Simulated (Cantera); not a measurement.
A Cantera script and its output.

```python
import numpy as np
import cantera as ct

gas = ct.Solution("gri30.yaml")
gas.TP = 300, 260000
flame = ct.CounterflowDiffusionFlame(gas, width=0.02)
flame.fuel_inlet.X, flame.fuel_inlet.T = {'C2H6': 1}, 623
flame.oxidizer_inlet.X, flame.oxidizer_inlet.T = {'O2': 0.23, 'N2': 0.77}, 775
flame.set_refine_criteria(ratio=3, slope=0.12, curve=0.24, prune=0.03)
show = ['OH', 'H', 'NO', 'CO', 'C2H2']

rows = []
print(f"{'mdot':>8s}{'a_max':>10s}{'a_mean':>10s}{'Tmax/K':>9s}" + "".join(f"{s:>11s}" for s in show) + "   (peak mole fractions)")
for i, mdot in enumerate([0.65, 0.83, 1.1, 1.4, 1.7, 2.2, 2.8, 3.6, 4.6, 5.8]):  # kg/m2/s on the oxidiser side
    flame.oxidizer_inlet.mdot, flame.fuel_inlet.mdot = mdot, 1.3 * mdot
    flame.solve(loglevel=0, auto=(i == 0))
    if flame.T.max() < max(623, 775) + 100:
        print(f"{mdot:8.3g}  no burning solution found from the previous one")
        break
    dT = np.abs(np.gradient(flame.T, flame.grid))
    rows.append([flame.strain_rate("max"), flame.strain_rate("mean"), flame.T.max(),
                 *(flame.X[gas.species_index(s)].max() for s in show), max(dT[0], dT[-1]) / dT.max()])
    print(f"{mdot:8.3g}{rows[-1][0]:10.1f}{rows[-1][1]:10.1f}{rows[-1][2]:9.1f}" + "".join(f"{x:11.3e}" for x in rows[-1][3:-1]))
```

Output:

```
    mdot     a_max    a_mean   Tmax/K         OH          H         NO         CO       C2H2   (peak mole fractions)
    0.65     304.4      55.8   2457.1  1.134e-02  4.047e-03  7.967e-04  8.823e-02  5.627e-02
    0.83     384.8      71.3   2439.5  1.146e-02  4.220e-03  7.214e-04  8.673e-02  5.560e-02
     1.1     504.7      94.5   2417.9  1.163e-02  4.429e-03  6.509e-04  8.505e-02  5.453e-02
     1.4     636.2     120.3   2400.2  1.176e-02  4.630e-03  6.026e-04  8.387e-02  5.356e-02
     1.7     766.3     146.0   2386.5  1.187e-02  4.807e-03  5.684e-04  8.307e-02  5.271e-02
     2.2     981.4     189.0   2369.2  1.201e-02  5.059e-03  5.275e-04  8.215e-02  5.150e-02
     2.8    1236.0     240.5   2353.4  1.211e-02  5.302e-03  4.918e-04  8.142e-02  5.023e-02
     3.6    1567.8     309.2   2337.5  1.218e-02  5.560e-03  4.571e-04  8.080e-02  4.894e-02
     4.6    1976.7     395.1   2320.7  1.219e-02  5.798e-03  4.224e-04  8.017e-02  4.746e-02
     5.8    2457.8     498.2   2303.9  1.216e-02  6.023e-03  3.892e-04  7.961e-02  4.593e-02
```

Model: GRI-Mech 3.0 (53 species, 325 reactions), integrated in Cantera. GRI-Mech 3.0 has no aromatics or soot, which form on the fuel side of real flames. The maximum strain rate includes the flame's own expansion and is several times the mean.
